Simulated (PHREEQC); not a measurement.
NaOH is added in steps, without added water, to 1 kg of water holding 0.013 mol/kgw CuCl2 and 0.0043 mol/kgw NaCl, at 20 °C. Oxygen alone is held at its pressure in air (log pO2 = -0.68). No CO2 enters from the air. Solids allowed: Cu(OH)2, Atacamite, Halite. Others were left out.

Base run: PHREEQC, ion-association model, wateq4f.dat. Each further column changes one thing. The table gives pH.

```
NaOH added (mol)   base  NaCl from 0.0043 to 0.00645 mol/kgw  NaCl replaced by FeCl3 at the same molality  temperature from 20 to 70 °C  no solid may form
----------------  -----  -----------------------------------  -------------------------------------------  ----------------------------  -----------------
0                  4.53                                 4.52                                         1.96                          3.93               4.76
0.0028             4.57                                 4.56                                         2.06                          3.97               5.98
0.0042             4.59                                 4.59                                         2.13                          4.00               6.13
0.007              4.65                                 4.65                                         2.30                          4.05               6.38
0.0098             4.72                                 4.72                                         2.58                          4.12               6.64
0.0112             4.77                                 4.76                                         2.84                          4.17               6.79
0.014              4.89                                 4.88                                         4.52                          4.28               7.10
0.0168             5.09                                 5.08                                         4.57                          4.49               7.40
0.0182             5.30                                 5.29                                         4.60                          4.70               7.53
0.021              8.42                                 8.46                                         4.66                          7.13               7.78
0.0238             8.47                                 8.50                                         4.74                          7.18               8.07
0.0252             8.49                                 8.51                                         4.79                          7.20               8.34
0.028             11.39                                11.39                                         4.93                         10.03              11.34
```

The database's constant for dissolved Cu(OH)2 is higher than later reviews accept.  At this temperature some constants are extrapolated from 25 °C, and those without enthalpy data are left unchanged. In at least one series the solution becomes supersaturated in solids that the run did not let form, among them Cu(OH)2, Atacamite. Solids allowed in the column 'NaCl replaced by FeCl3 at the same molality': Goethite, Cu(OH)2, Atacamite, Halite.
